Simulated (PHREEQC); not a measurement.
Part of a PHREEQC output (ion-association model, wateq4f.dat) (species under 1e-09 mol/kgw left out):

```
Initial solution 1.

-----------------------------Solution composition------------------------------

	Elements           Molality       Moles

	B                 1.300e-01   1.300e-01
	Cl                3.700e-04   3.700e-04
	Cu(2)             4.500e-02   4.500e-02
	F                 5.200e-01   5.200e-01
	K                 3.700e-04   3.700e-04
	N(5)              9.000e-02   9.000e-02

----------------------------Description of solution----------------------------

                                       pH  =   1.000      Charge balance
                                       pe  =   4.000
                        Activity of water  =   0.993
                 Ionic strength (mol/kgw)  =   2.623e-01
                       Mass of water (kg)  =   1.000e+00
                 Total alkalinity (eq/kg)  =  -5.200e-01
                       Temperature (°C)  =  25.00
                  Electrical balance (eq)  =   1.184e-11
 Percent error, 100*(Cat-|An|)/(Cat+|An|)  =   0.00
                               Iterations  =  11
                                  Total H  = 1.111685e+02
                                  Total O  = 5.578925e+01

----------------------------Distribution of species----------------------------

                                               Log       Log       Log    mole V
   Species          Molality    Activity  Molality  Activity     Gamma  cm³/mol

   H+              1.270e-01   9.996e-02    -0.896    -1.000    -0.104      0.00
   H2O             5.551e+01   9.931e-01     1.744    -0.003     0.000     18.07
B             1.300e-01
   BF4-            1.237e-01   8.098e-02    -0.908    -1.092    -0.184     (0)
   H3BO3           3.221e-03   3.421e-03    -2.492    -2.466     0.026     (0)
   BF3OH-          2.871e-03   1.880e-03    -2.542    -2.726    -0.184     (0)
   BF2(OH)2-       2.476e-04   1.621e-04    -3.606    -3.790    -0.184     (0)
   BF(OH)3-        2.185e-07   1.431e-07    -6.661    -6.844    -0.184     (0)
Cl            3.700e-04
   Cl-             3.571e-04   2.468e-04    -3.447    -3.608    -0.160     (0)
   CuCl+           1.292e-05   9.018e-06    -4.889    -5.045    -0.156     (0)
   CuCl2           1.125e-09   1.195e-09    -8.949    -8.923     0.026     (0)
Cu(2)         4.500e-02
   Cu+2            4.495e-02   1.358e-02    -1.347    -1.867    -0.520     (0)
   CuF+            3.522e-05   2.595e-05    -4.453    -4.586    -0.133     (0)
   CuCl+           1.292e-05   9.018e-06    -4.889    -5.045    -0.156     (0)
   CuOH+           1.932e-09   1.349e-09    -8.714    -8.870    -0.156     (0)
   CuCl2           1.125e-09   1.195e-09    -8.949    -8.923     0.026     (0)
F             5.200e-01
   BF4-            1.237e-01   8.098e-02    -0.908    -1.092    -0.184     (0)
   HF              1.483e-02   1.575e-02    -1.829    -1.803     0.026     (0)
   BF3OH-          2.871e-03   1.880e-03    -2.542    -2.726    -0.184     (0)
   H2F2            6.085e-04   6.463e-04    -3.216    -3.190     0.026     (0)
   BF2(OH)2-       2.476e-04   1.621e-04    -3.606    -3.790    -0.184     (0)
   F-              1.534e-04   1.051e-04    -3.814    -3.979    -0.164     (0)
   CuF+            3.522e-05   2.595e-05    -4.453    -4.586    -0.133     (0)
   HF2-            9.269e-06   6.348e-06    -5.033    -5.197    -0.164     (0)
   BF(OH)3-        2.185e-07   1.431e-07    -6.661    -6.844    -0.184     (0)
K             3.700e-04
   K+              3.700e-04   2.557e-04    -3.432    -3.592    -0.160     (0)
N(5)          9.000e-02
   NO3-            9.000e-02   6.035e-02    -1.046    -1.219    -0.174     (0)

------------------------------Saturation indices-------------------------------

  Phase               SI** log IAP   log K(298 K,   1 atm)

  Atacamite       -11.69     -4.35    7.34  Cu2(OH)3Cl
  Cu(OH)2          -8.51      0.13    8.64  Cu(OH)2
  Cu2(OH)3NO3     -11.20     -1.96    9.24  Cu2(OH)3NO3
  CuF2             -9.20     -9.82   -0.62  CuF2
  CuF2:2H2O        -5.28     -9.83   -4.55  CuF2:2H2O
  H2(g)           -10.00    -13.15   -3.15  H2
  H2O(g)           -1.51     -0.00    1.51  H2O
  Melanothallite  -12.81     -9.08    3.73  CuCl2
  O2(g)           -63.19    -66.09   -2.89  O2
  Tenorite         -7.49      0.13    7.62  CuO

**For a gas, SI = log10(fugacity). Fugacity = pressure * phi / 1 atm.
  For ideal gases, phi = 1.
```

Task: What share of the Cl does its main species hold, and what mean charge does dissolved Cl carry?

Result: Cl- holds 97 % of the Cl; over all its species the charge per Cl is -0.93.

Precipitation was switched off in this run. Real BF4- forms and hydrolyses slowly; the run takes it at equilibrium. Rows of some solids may be left out of the saturation table. The pe isn't typed and stays at its default of 4, so the indices of metals, sulfur and redox gases mean little.
